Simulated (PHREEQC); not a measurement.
Synthetic water in mg/kgw, 25 °C, pH 7.37, pe 12.9:

```json
[
 {"constituent": "Na", "mg/kgw": "22.1"},
 {"constituent": "K", "mg/kgw": "17"},
 {"constituent": "Ca", "mg/kgw": "5.38"},
 {"constituent": "Mg", "mg/kgw": "0.663"},
 {"constituent": "Cl", "mg/kgw": "17.4"},
 {"constituent": "S(6) as SO4", "mg/kgw": "31.5"},
 {"constituent": "Alkalinity as HCO3", "mg/kgw": "34.1"},
 {"constituent": "Ba", "mg/kgw": "2.75"}
]
```

Valence states are taken as typed.

Model: ion-association model, wateq4f.dat, run in PHREEQC.

This is a speciation only: nothing precipitates in the calculation.

Problem. Predict the charge-balance error.

Solution. charge-balance error 1.6 %.

Problem. In which forms is Mg present?

Solution. Mg+2 95 %, MgSO4 4.7 %, MgHCO3+ 0.5 % of the Mg.

The solution is supersaturated, for example in Barite, so a real one may precipitate; this is no full list.
